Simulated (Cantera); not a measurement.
A perfectly stirred reactor is fed with C₂H₄ : O₂ : N₂ = 1 : 6.98 : 26.2 (molar parts), equivalence ratio 0.43, at 6.50 bar; it is adiabatic with a 325 K inlet, and is followed from long to short residence time, starting on the burning branch (τ in s: 0.028, 0.01, 0.0037, 0.0013, 0.00048, 0.00017, 6.3e-05, 2.3e-05, 8.2e-06).

Computed with Cantera and GRI-Mech 3.0 (53 species, 325 reactions). GRI-Mech 3.0 was tuned for natural gas; its chemistry of ethylene as a main component is partial and can be far from experiment.

What does this change do: inlet temperature 325 to 550 K?


```tsv
quantity	before	after
blow-out, bracketed by the residence times tried	burning at 3.70 ms, out at 1.30 ms	burning at 0.480 ms, out at 0.170 ms
x(C₂H₄) at τ = 28.0 ms	3.21e-5	1.14e-5
x(O₂) at τ = 28.0 ms	0.117	0.117
x(C₂H) at τ = 28.0 ms	1.22e-10	4.81e-10
x(C₂H₆) at τ = 28.0 ms	1.15e-9	5.00e-11
x(CH₃) at τ = 28.0 ms	6.74e-7	3.13e-7
x(C₂H₄) at τ = 0.480 ms	0.0293	0.000159
x(O₂) at τ = 0.480 ms	0.204	0.120
x(C₂H) at τ = 0.480 ms	<1e-12	3.41e-9
x(C₂H₆) at τ = 0.480 ms	<1e-12	1.76e-8
x(CH₃) at τ = 0.480 ms	<1e-12	9.33e-6
```

What does this change do: inlet temperature 325 to 500 K?


```json
[
 {"quantity": "blow-out, bracketed by the residence times tried", "before": "burning at 3.70 ms, out at 1.30 ms", "after": "burning at 0.480 ms, out at 0.170 ms"},
 {"quantity": "x(C₂H₄) at τ = 28.0 ms", "before": "3.21e-5", "after": "1.38e-5"},
 {"quantity": "x(O₂) at τ = 28.0 ms", "before": "0.117", "after": "0.117"},
 {"quantity": "x(C₂H) at τ = 28.0 ms", "before": "1.22e-10", "after": "3.72e-10"},
 {"quantity": "x(C₂H₆) at τ = 28.0 ms", "before": "1.15e-9", "after": "8.95e-11"},
 {"quantity": "x(CH₃) at τ = 28.0 ms", "before": "6.74e-7", "after": "3.57e-7"},
 {"quantity": "x(C₂H₄) at τ = 0.480 ms", "before": "0.0293", "after": "0.000226"},
 {"quantity": "x(O₂) at τ = 0.480 ms", "before": "0.204", "after": "0.121"},
 {"quantity": "x(C₂H) at τ = 0.480 ms", "before": "<1e-12", "after": "2.10e-9"},
 {"quantity": "x(C₂H₆) at τ = 0.480 ms", "before": "<1e-12", "after": "5.05e-8"},
 {"quantity": "x(CH₃) at τ = 0.480 ms", "before": "<1e-12", "after": "1.20e-5"}
]
```
